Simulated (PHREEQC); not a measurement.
Part of a PHREEQC output (ion-association model, phreeqc.dat) (species under 1e-09 mol/kgw left out):

```
Initial solution 1.

-----------------------------Solution composition------------------------------

	Elements           Molality       Moles

	Mg                2.900e-01   2.900e-01
	S(6)              2.900e-01   2.900e-01

----------------------------Description of solution----------------------------

                                       pH  =   6.695      Charge balance
                                       pe  =   4.000
    Specific Conductance (µS/cm,  25°C)  = 15848
                        Density (g/cm³)  =   1.03123
                               Volume (L)  =   1.00357
                        Activity of water  =   0.993
                 Ionic strength (mol/kgw)  =   4.602e-01
                       Mass of water (kg)  =   1.000e+00
                 Total alkalinity (eq/kg)  =   4.518e-16
                       Temperature (°C)  =  25.00
                  Electrical balance (eq)  =   4.952e-12
 Percent error, 100*(Cat-|An|)/(Cat+|An|)  =   0.00
                               Iterations  =   8
                                  Total H  = 1.110124e+02
                                  Total O  = 5.666622e+01

----------------------------Distribution of species----------------------------

                                               Log       Log       Log    mole V
   Species          Molality    Activity  Molality  Activity     Gamma  cm³/mol

   H+              2.631e-07   2.018e-07    -6.580    -6.695    -0.115      0.00
   OH-             7.792e-08   4.981e-08    -7.108    -7.303    -0.194     -3.00
   H2O             5.551e+01   9.931e-01     1.744    -0.003     0.000     18.07
Mg            2.900e-01
   MgSO4           1.750e-01   1.945e-01    -0.757    -0.711     0.046      5.84
   Mg+2            1.150e-01   3.397e-02    -0.939    -1.469    -0.530    -20.60
   MgOH+           8.403e-07   6.069e-07    -6.076    -6.217    -0.141     (0)
S(6)          2.900e-01
   MgSO4           1.750e-01   1.945e-01    -0.757    -0.711     0.046      5.84
   SO4-2           1.150e-01   2.443e-02    -0.939    -1.612    -0.673     16.95
   HSO4-           6.551e-07   4.793e-07    -6.184    -6.319    -0.136     40.85

------------------------------Saturation indices-------------------------------

  Phase               SI** log IAP   log K(298 K,   1 atm)

  H2(g)           -21.44    -24.54   -3.10  H2
  H2O(g)           -1.51     -0.00    1.50  H2O
  O2(g)           -40.41    -43.31   -2.89  O2

**For a gas, SI = log10(fugacity). Fugacity = pressure * phi / 1 atm.
  For ideal gases, phi = 1.
```

Q: What share of the S does its main species hold, and what mean charge does dissolved S carry?

A: MgSO4 holds 60 % of the S; over all its species the charge per S is -0.79.

No solid was allowed to form. Rows of some solids may be left out of the saturation table. The pe isn't typed and stays at its default of 4, so the indices of metals, sulfur and redox gases mean little.
